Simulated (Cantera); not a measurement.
Input: 1 mol TiCl4, 4.9 mol NH3, equilibrated at 877 °C and 5.10 mbar.

Equilibrium computed with Cantera from the NASA thermochemical tables; the gas is ideal and each condensed phase is pure. Candidate condensed phases: NH4Cl, Ti, TiCl2, TiCl3, TiCl4, TiN; 17 gas species. TiN: taken at fixed stoichiometry. Rates play no part.

Base state: H2 0.482, HCl 0.339, N2 0.175, TiCl4 0.00301, TiCl3 0.00129 (mole fractions); condensed: TiN(s).

Task: What changes in the equilibrium state with this change: temperature from 877 °C to 927 °C?

Result: 
```
species       before    after
-----------  -------  -------
H2             0.482    0.482
HCl            0.339    0.339
N2             0.175    0.175
TiCl4        0.00301  0.00246
TiCl3        0.00129  0.00182
TiN(s), mol    0.951    0.952
```

Task: What changes in the equilibrium state with this change: TiCl4 replaced by Ti(NMe2)4?

Result: 
```
species            before    after
----------------  -------  -------
H2                  0.482    0.830
N2                  0.175    0.170
CH4                     0  8.23e-5
HCl                 0.339        0
TiCl4             0.00301        0
TiCl3             0.00129        0
HCN                     0  1.57e-5
TiN(s), mol         0.951     1.00
C(graphite), mol        0     8.00
```
The feed counts by its element totals alone. Further candidate phases: C, C6H6, C7H8, C8H18, TiC.

Task: What changes in the equilibrium state with this change: NH3 from 4.9 to 0.54 mol?

Result: 
| species | before | after |
|---|---|---|
| HCl | 0.339 | 0.474 |
| TiCl4 | 0.00301 | 0.292 |
| H2 | 0.482 | 0.123 |
| TiCl3 | 0.00129 | 0.0449 |
| N2 | 0.175 | 0.0662 |
| TiN(s), mol | 0.951 | 0.242 |
